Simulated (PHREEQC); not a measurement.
**Geothermal or formation water: speciation**

A made-up water analysis in mg/kgw, 90 °C, pH 6.4:

```tsv
constituent	mg/kgw
Na	1870
K	52.6
Ca	124
Mg	192
Cl	3410
S(6) as SO4	538
Alkalinity as HCO3	2.68
Br	228
Ba	2.75
```

Cl is adjusted to close the charge balance.
Valence states are taken as typed.

Equilibrium calculation in PHREEQC: Pitzer model, pitzer.dat.

Each row changes one thing in this solution. This is a speciation only: nothing precipitates in the calculation.

| case | HCO3- (mol/kgw) | CO2 (mol/kgw) | MgOH+ (mol/kgw) | HSO4- (mol/kgw) | MgCO3 (mol/kgw) | CO3-2 (mol/kgw) | SI of Gypsum (CaSO4:2H2O) | SI of Barite (BaSO4) |
|---|---|---|---|---|---|---|---|---|
| as made | 4.22e-5 | 2.91e-5 | 1.13e-6 | 4.44e-7 | 3.01e-8 | 2.39e-8 | -1.14 | +1.32 |
| temperature from 90 to 55 °C at the same typed pH | 4.41e-5 | 2.60e-5 | 1.26e-7 | 1.64e-7 | 2.05e-8 | 2.27e-8 | -1.22 | +1.54 |
| Na from 1870 to 935 mg/kgw | 4.22e-5 | 3.03e-5 | 1.29e-6 | 4.92e-7 | 3.52e-8 | 2.04e-8 | -1.02 | +1.46 |
| all concentrations times 4 at the same typed pH | 0.000171 | 8.74e-5 | 2.91e-6 | 8.77e-7 | 2.49e-7 | 1.93e-7 | -0.50 | +1.90 |
| pH from 6.4 to 5.5 at the same alkalinity | 5.13e-5 | 0.000281 | 1.42e-7 | 3.52e-6 | 4.60e-9 | 3.65e-9 | -1.14 | +1.32 |

Some of these states are supersaturated (in Barite, for instance). Constants without temperature data keep their 25 °C values here.
